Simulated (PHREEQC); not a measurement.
Brackish or sea water: an equilibrium model

Synthetic water in mmol/kgw, 20 °C, pH 7.08: Na 100; K 6.41; Ca 1.45; Mg 11.3; Cl 120; S(6) 1.93; Alkalinity (meq/kgw) 7.86e-05.

Valence states are taken as typed.

Model: Pitzer model, pitzer.dat, run in PHREEQC.

### Question
Give the saturation index SI = log(IAP/K) of Halite (NaCl), Epsomite (MgSO4:7H2O), Gypsum (CaSO4:2H2O), Magnesite (MgCO3), Thenardite (Na2SO4), before anything precipitates. Which could form?

### Answer
Halite -3.73; Epsomite -3.86; Gypsum -2.05; Magnesite -5.69; Thenardite -5.28. All of them are undersaturated.

A positive SI says that a solid can form, not how fast.
